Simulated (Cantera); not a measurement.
A Cantera script and what it prints.

```python
import numpy as np
import cantera as ct

gas_names = """
    NO VO2 N2 N2O
""".split()
cond_names = """
    VO(s) VO(L) VN(s) V2O3(s) V2O3(L) V2O5(s) V2O5(L) V(cr) V(L)
""".split()


# ... load() reads the species with a 1 bar reference pressure and builds the phases ...
species = {s.name: s for s in load("nasa_gas.yaml", gas_names) + load("nasa_condensed.yaml", cond_names)}
# Each term lists the table entries of one substance; the one whose range holds T is used.
reactions = {
    'NO(g) + 3 VO = 2 VO2(g) + VN':
        [(-1, ['NO']), (-3, ['VO(s)', 'VO(L)']), (2, ['VO2']), (1, ['VN(s)'])],
    '2 V2O3 + VN = NO(g) + 5 VO':
        [(-2, ['V2O3(s)', 'V2O3(L)']), (-1, ['VN(s)']), (1, ['NO']), (5, ['VO(s)', 'VO(L)'])],
    'V2O5 + 3 N2(g) = 2 VO + 3 N2O(g)':
        [(-1, ['V2O5(s)', 'V2O5(L)']), (-3, ['N2']), (2, ['VO(s)', 'VO(L)']), (3, ['N2O'])],
    'VO2(g) + N2(g) = V + 2 NO(g)':
        [(-1, ['VO2']), (-1, ['N2']), (1, ['V(cr)', 'V(L)']), (2, ['NO'])],
}


def pick(names, T):
    return next(species[n] for n in names if species[n].thermo.min_temp <= T <= species[n].thermo.max_temp)


results = []
for label, terms in reactions.items():
    print(label)
    print("     T/K   dH/kJ  dS/(J/K)   dG/kJ   log10 K")
    for T in [623, 673, 723, 773, 823, 873, 923]:
        used = [(nu, pick(names, T)) for nu, names in terms]
        dH = sum(nu * s.thermo.h(T) for nu, s in used) / 1e6
        dS = sum(nu * s.thermo.s(T) for nu, s in used) / 1e3
        dG = dH - T * dS / 1e3
        logK = -dG * 1e6 / (ct.gas_constant * T * np.log(10))
        results.append((label, T, dH, dS, dG, logK, [s.name for _, s in used]))
        print(f"{T:8g} {dH:8.1f} {dS:8.1f} {dG:8.1f} {logK:8.2f}")
```

It prints:

```
NO(g) + 3 VO = 2 VO2(g) + VN
     T/K   dH/kJ  dS/(J/K)   dG/kJ   log10 K
     623    508.8    210.6    377.6   -31.66
     673    506.8    207.5    367.1   -28.49
     723    504.7    204.6    356.8   -25.78
     773    502.6    201.8    346.7   -23.42
     823    500.4    199.0    336.6   -21.37
     873    498.2    196.4    326.8   -19.55
     923    495.8    193.7    317.0   -17.94
2 V2O3 + VN = NO(g) + 5 VO
     T/K   dH/kJ  dS/(J/K)   dG/kJ   log10 K
     623    586.6    172.1    479.5   -40.20
     673    586.5    171.8    470.9   -36.54
     723    586.4    171.7    462.3   -33.40
     773    586.4    171.7    453.7   -30.66
     823    586.5    171.8    445.1   -28.25
     873    586.7    172.0    436.5   -26.12
     923    586.9    172.3    427.9   -24.22
V2O5 + 3 N2(g) = 2 VO + 3 N2O(g)
     T/K   dH/kJ  dS/(J/K)   dG/kJ   log10 K
     623    928.7     25.4    912.9   -76.54
     673    928.5     25.0    911.6   -70.75
     723    928.3     24.8    910.4   -65.77
     773    928.2     24.7    909.2   -61.43
     823    928.3     24.7    907.9   -57.62
     873    928.3     24.8    906.7   -54.25
     923    928.5     24.9    905.4   -51.24
VO2(g) + N2(g) = V + 2 NO(g)
     T/K   dH/kJ  dS/(J/K)   dG/kJ   log10 K
     623    418.0      0.3    417.9   -35.04
     673    418.4      0.8    417.9   -32.43
     723    418.8      1.4    417.8   -30.18
     773    419.2      1.9    417.7   -28.23
     823    419.6      2.4    417.6   -26.50
     873    420.0      2.9    417.5   -24.98
     923    420.5      3.5    417.3   -23.62
```

Standard-state values (1 bar) from the NASA 1993 polynomials, evaluated with Cantera. VN, VO: taken at fixed stoichiometry. Condensed species are held in their standard states even where they would react or evaporate.
